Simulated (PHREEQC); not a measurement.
PHREEQC input (ion-association model, phreeqc.dat):

```
SOLUTION 1
  temp 49
  units mmol/kgw
  pH 7 charge
  Cl 6.6
  Li 12.1
END
```

Output (species under 1e-08 mol/kgw left out):

```
Initial solution 1.

-----------------------------Solution composition------------------------------

	Elements           Molality       Moles

	Cl                6.600e-03   6.600e-03
	Li                1.210e-02   1.210e-02

----------------------------Description of solution----------------------------

                                       pH  =  10.976      Charge balance
                                       pe  =   4.000
    Specific Conductance (µS/cm,  49°C)  = 3043
                        Density (g/cm³)  =   0.98881
                               Volume (L)  =   1.01173
                        Activity of water  =   1.000
                 Ionic strength (mol/kgw)  =   1.210e-02
                       Mass of water (kg)  =   1.000e+00
                 Total alkalinity (eq/kg)  =   5.500e-03
                       Temperature (°C)  =  49.00
                  Electrical balance (eq)  =  -1.459e-14
 Percent error, 100*(Cat-|An|)/(Cat+|An|)  =  -0.00
                               Iterations  =   9
                                  Total H  = 1.110179e+02
                                  Total O  = 5.551172e+01

----------------------------Distribution of species----------------------------

                                               Log       Log       Log    mole V
   Species          Molality    Activity  Molality  Activity     Gamma  cm³/mol

   OH-             5.500e-03   4.879e-03    -2.260    -2.312    -0.052     -3.68
   H2O             5.551e+01   9.996e-01     1.744    -0.000     0.000     18.23
Cl            6.600e-03
   Cl-             6.600e-03   5.861e-03    -2.180    -2.232    -0.052     18.34
Li            1.210e-02
   Li+             1.210e-02   1.083e-02    -1.917    -1.965    -0.048     -1.89

------------------------------Saturation indices-------------------------------

  Phase               SI** log IAP   log K(322 K,   1 atm)

  H2(g)           -30.06    -33.20   -3.14  H2
  H2O(g)           -0.94     -0.00    0.94  H2O
  O2(g)           -15.79    -18.81   -3.03  O2

**For a gas, SI = log10(fugacity). Fugacity = pressure * phi / 1 atm.
  For ideal gases, phi = 1.
```

No solid was allowed to form. Away from 25 °C the constants follow the database's enthalpies or fits; those with neither stay at their 25 °C values. Rows of some solids may be left out of the saturation table. The pe isn't typed and stays at its default of 4, so the indices of metals, sulfur and redox gases mean little. Solids whose constants lack an enthalpy keep their 25 °C log K in the table.
